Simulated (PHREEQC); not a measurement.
Dissolve 0.00225 mol SrCl2, 0.052 mol Na2SO4 and 5.9e-05 mol H4SiO4 per kg of water at 25 °C. Closed to the air; pH follows from the charge balance.

Model: ion-association model, wateq4f.dat, run in PHREEQC.

No solid was allowed to form.

Q: Predict the pH.

A: pH 7.04.

Q: In which forms is Sr present?

A: Sr+2 51 %, SrSO4 49 % of the Sr.

The solution is supersaturated, for example in Celestite, so a real one may precipitate; this is no full list.
